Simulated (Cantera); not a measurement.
Standard-state values (1 bar) from the NASA 1993 polynomials, evaluated with Cantera. Values are per mole of reaction as written; species without (g) are pure solids or liquids, kept so even where they would boil at 1 bar.

4 PH₃(g) + 8 NO(g) → 4 NH₃(g) + 4 NO₂(g) + P₄(g)

```
T (K)  ΔH° (kJ)  ΔS° (J/K)  ΔG° (kJ)  log10 K
-----  --------  ---------  --------  -------
300      -740.0     -515.5    -585.3   101.91
798         [?]        [?]       [?]      [?]
948      -747.9     -531.3    -244.2    13.46
1098     -749.5     -532.8    -164.4     7.82
1248     -750.9     -534.0     -84.4     3.53
1398     -752.1     -534.9      -4.2     0.16
1548     -753.0     -535.6      76.1    -2.57
1698        [?]        [?]       [?]      [?]
1848        [?]        [?]       [?]      [?]
```

Task: Fill in the missing entries.

Result: 
- 798, ΔH° (kJ): -746.2
- 798, ΔS° (J/K): -529.4
- 798, ΔG° (kJ): -323.8
- 798, log10 K: 21.19
- 1698, ΔH° (kJ): -753.6
- 1698, ΔS° (J/K): -536.0
- 1698, ΔG° (kJ): 156.4
- 1698, log10 K: -4.81
- 1848, ΔH° (kJ): -753.9
- 1848, ΔS° (J/K): -536.1
- 1848, ΔG° (kJ): 236.8
- 1848, log10 K: -6.69
